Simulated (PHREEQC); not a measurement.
PHREEQC input (ion-association model, phreeqc.dat):

```
SOLUTION 1
  temp 8.7
  units mol/kgw
  pH 7 charge
  Cl 0.01294
  Zn 0.0063
  B 0.15
END
```

Output (species under 1e-12 mol/kgw left out):

```
Initial solution 1.

-----------------------------Solution composition------------------------------

	Elements           Molality       Moles

	B                 1.500e-01   1.500e-01
	Cl                1.294e-02   1.294e-02
	Zn                6.300e-03   6.300e-03

----------------------------Description of solution----------------------------

                                       pH  =   3.517      Charge balance
                                       pe  =   4.000
    Specific Conductance (µS/cm,   9°C)  = 1025
                        Density (g/cm³)  =   1.00420
                               Volume (L)  =   1.00592
                        Activity of water  =   0.997
                 Ionic strength (mol/kgw)  =   1.912e-02
                       Mass of water (kg)  =   1.000e+00
                 Total alkalinity (eq/kg)  =  -3.400e-04
                       Temperature (°C)  =   8.70
                  Electrical balance (eq)  =   1.170e-10
 Percent error, 100*(Cat-|An|)/(Cat+|An|)  =   0.00
                               Iterations  =   7
                                  Total H  = 1.114628e+02
                                  Total O  = 5.595622e+01

----------------------------Distribution of species----------------------------

                                               Log       Log       Log    mole V
   Species          Molality    Activity  Molality  Activity     Gamma  cm³/mol

   H+              3.402e-04   3.040e-04    -3.468    -3.517    -0.049      0.00
   OH-             9.845e-12   8.588e-12   -11.007   -11.066    -0.059     -5.03
   H2O             5.551e+01   9.971e-01     1.744    -0.001     0.000     18.02
B             1.500e-01
   H3BO3           1.500e-01   1.507e-01    -0.824    -0.822     0.002     37.65
   H2BO3-          2.376e-07   2.082e-07    -6.624    -6.682    -0.058     (0)
Cl            1.294e-02
   Cl-             1.288e-02   1.125e-02    -1.890    -1.949    -0.059     17.36
   ZnCl+           6.025e-05   5.270e-05    -4.220    -4.278    -0.058    -34.74
   ZnCl2           5.766e-07   5.792e-07    -6.239    -6.237     0.002    143.47
   ZnCl3-          7.538e-09   6.592e-09    -8.123    -8.181    -0.058     14.77
   ZnOHCl          4.528e-09   4.548e-09    -8.344    -8.342     0.002     (0)
   ZnCl4-2         5.434e-11   3.242e-11   -10.265   -10.489    -0.224    142.46
Zn            6.300e-03
   Zn+2            6.239e-03   3.723e-03    -2.205    -2.429    -0.224    -23.82
   ZnCl+           6.025e-05   5.270e-05    -4.220    -4.278    -0.058    -34.74
   ZnCl2           5.766e-07   5.792e-07    -6.239    -6.237     0.002    143.47
   ZnCl3-          7.538e-09   6.592e-09    -8.123    -8.181    -0.058     14.77
   ZnOHCl          4.528e-09   4.548e-09    -8.344    -8.342     0.002     (0)
   ZnOH+           4.132e-09   3.620e-09    -8.384    -8.441    -0.058     (0)
   ZnCl4-2         5.434e-11   3.242e-11   -10.265   -10.489    -0.224    142.46

------------------------------Saturation indices-------------------------------

  Phase               SI** log IAP   log K(281 K,   1 atm)

  H2(g)           -15.06    -18.11   -3.05  H2
  H2O(g)           -1.95     -0.00    1.95  H2O
  O2(g)           -58.97    -61.73   -2.75  O2
  Zn(OH)2(e)       -6.90      4.60   11.50  Zn(OH)2

**For a gas, SI = log10(fugacity). Fugacity = pressure * phi / 1 atm.
  For ideal gases, phi = 1.
```

No solid was allowed to form. Away from 25 °C the constants follow the database's enthalpies or fits; those with neither stay at their 25 °C values. Rows of some solids may be left out of the saturation table. The pe isn't typed and stays at its default of 4, so the indices of metals, sulfur and redox gases mean little. Solids whose constants lack an enthalpy keep their 25 °C log K in the table.
